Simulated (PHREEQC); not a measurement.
Predominance of Mn at 25 °C: total Mn 4e-06 mol/kgw, in an inert sodium salt; pH is set by adding NaOH or an inert acid, and the ionic strength runs from 0.10 to 0.24 mol/kgw over the map. No CO2 enters from the air. The second axis is pe, inside the stability field of water, with full redox equilibrium. Only these solids could form: Pyrochroite, Pyrolusite, Manganite, Hausmannite, Bixbyite.  Each point names the form that holds most of the Mn.

Equilibrium calculation in PHREEQC: ion-association model, wateq4f.dat.

**Question.** Which form predominates at each of these points? (1) pH 12, pe -2.5 (Eh -0.15 V); (2) pH 11, pe 8 (Eh 0.47 V); (3) pH 12, pe -10 (Eh -0.59 V); (4) pH 9, pe -7 (Eh -0.41 V); (5) pH 13, pe -10 (Eh -0.59 V); (6) pH 12, pe 0.5 (Eh 0.03 V).

**Answer.** (1) Hausmannite (solid); (2) Pyrolusite (solid); (3) Pyrochroite (solid); (4) Mn+2; (5) Pyrochroite (solid); (6) Hausmannite (solid).

Phases and species missing from the database can't appear, and slow reactions may keep a real system off this map.
